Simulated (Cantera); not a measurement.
# Gas activation for diamond growth

An isothermal, constant-pressure homogeneous reactor starts with 1.07 % CH4, 97.4 % H2, 1.56 % CO2, at 2425 K and 1330 Pa.

Computed with Cantera and GRI-Mech 3.0 (53 species, 325 reactions). Radical loss at walls, strong at low pressure, is not modelled.

```csv
t (s),x CH4,x H2,x CO2,x CH2O,x HO2,x C2H2,x H2O2
7.00e-5,0.0106,0.973,0.0156,2.84e-9,<1e-12,3.09e-9,<1e-12
0.000195,0.0104,0.972,0.0155,3.97e-8,1.61e-12,1.28e-7,<1e-12
0.000545,0.00990,0.969,0.0147,2.24e-7,3.61e-12,5.05e-6,<1e-12
0.00152,0.00857,0.959,0.0103,5.23e-7,6.63e-12,0.000138,<1e-12
0.00424,0.00481,0.940,0.00102,6.68e-7,8.04e-12,0.00166,<1e-12
0.0118,0.00107,0.932,4.05e-5,2.63e-7,1.07e-11,0.00377,<1e-12
0.0330,0.000313,0.925,3.86e-5,1.01e-7,1.03e-11,0.00330,<1e-12
0.0921,0.000119,0.915,3.08e-5,4.13e-8,6.12e-12,0.00143,<1e-12
0.257,8.20e-6,0.895,2.14e-5,3.63e-9,3.44e-12,7.21e-5,<1e-12
0.717,7.09e-12,0.858,2.06e-5,1.58e-10,5.02e-12,<1e-12,<1e-12
2.00,2.88e-12,0.832,2.05e-5,1.09e-10,6.40e-12,<1e-12,<1e-12
```
x: mole fraction; the columns are a selection and need not sum to one.

Equilibrium at this temperature and pressure: CH4 2.81e-12, H2 0.829, CO2 2.05e-5, CH2O 1.06e-10, HO2 6.52e-12, C2H2 <1e-12, H2O2 <1e-12 (gas phase only).
